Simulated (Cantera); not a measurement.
Standard-state values (1 bar) from the NASA 1993 polynomials, evaluated with Cantera. Values are per mole of reaction as written; species without (g) are pure solids or liquids, kept so even where they would boil at 1 bar.

SrO + 2 N(g) = N2O(g) + Sr

```tsv
T (K)	ΔH° (kJ)	ΔS° (J/K)	ΔG° (kJ)	log10 K
1350	-275.9	-100.4	-140.4	5.43
1500	(withheld)	(withheld)	(withheld)	(withheld)
1650	-277.6	-101.5	-110.1	3.49
1800	(withheld)	(withheld)	(withheld)	(withheld)
1950	(withheld)	(withheld)	(withheld)	(withheld)
```

Fill in the missing entries.


- 1500, ΔH° (kJ): -276.7
- 1500, ΔS° (J/K): -101.0
- 1500, ΔG° (kJ): -125.3
- 1500, log10 K: 4.36
- 1800, ΔH° (kJ): -278.4
- 1800, ΔS° (J/K): -102.0
- 1800, ΔG° (kJ): -94.9
- 1800, log10 K: 2.75
- 1950, ΔH° (kJ): -279.4
- 1950, ΔS° (J/K): -102.5
- 1950, ΔG° (kJ): -79.5
- 1950, log10 K: 2.13
